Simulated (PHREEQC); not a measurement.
PHREEQC input (ion-association model, phreeqc.dat):

```
SOLUTION 1
  temp 20
  units mol/kgw
  pH 7 charge
  Br 0.056
  Ba 0.028
END
```

Output (species under 1e-12 mol/kgw left out):

```
Initial solution 1.

-----------------------------Solution composition------------------------------

	Elements           Molality       Moles

	Ba                2.800e-02   2.800e-02
	Br                5.600e-02   5.600e-02

----------------------------Description of solution----------------------------

                                       pH  =   7.056      Charge balance
                                       pe  =   4.000
    Specific Conductance (µS/cm,  20°C)  = 5434
                        Density (g/cm³)  =   1.00548
                               Volume (L)  =   1.00283
                        Activity of water  =   0.999
                 Ionic strength (mol/kgw)  =   8.400e-02
                       Mass of water (kg)  =   1.000e+00
                 Total alkalinity (eq/kg)  =  -2.065e-18
                       Temperature (°C)  =  20.00
                  Electrical balance (eq)  =  -3.159e-15
 Percent error, 100*(Cat-|An|)/(Cat+|An|)  =  -0.00
                               Iterations  =   4
                                  Total H  = 1.110124e+02
                                  Total O  = 5.550622e+01

----------------------------Distribution of species----------------------------

                                               Log       Log       Log    mole V
   Species          Molality    Activity  Molality  Activity     Gamma  cm³/mol

   H+              1.054e-07   8.790e-08    -6.977    -7.056    -0.079      0.00
   OH-             1.002e-07   7.777e-08    -6.999    -7.109    -0.110     -4.01
   H2O             5.551e+01   9.986e-01     1.744    -0.001     0.000     18.05
Ba            2.800e-02
   Ba+2            2.800e-02   1.084e-02    -1.553    -1.965    -0.412    -12.38
   BaOH+           5.247e-09   4.174e-09    -8.280    -8.379    -0.099     (0)
Br            5.600e-02
   Br-             5.600e-02   4.306e-02    -1.252    -1.366    -0.114     24.53

------------------------------Saturation indices-------------------------------

  Phase               SI** log IAP   log K(293 K,   1 atm)

  H2(g)           -22.15    -25.24   -3.09  H2
  H2O(g)           -1.63     -0.00    1.63  H2O
  O2(g)           -40.69    -43.54   -2.85  O2

**For a gas, SI = log10(fugacity). Fugacity = pressure * phi / 1 atm.
  For ideal gases, phi = 1.
```

No solid was allowed to form. Species that the database lacks are ignored. Rows of some solids may be left out of the saturation table. The pe isn't typed and stays at its default of 4, so the indices of metals, sulfur and redox gases mean little.
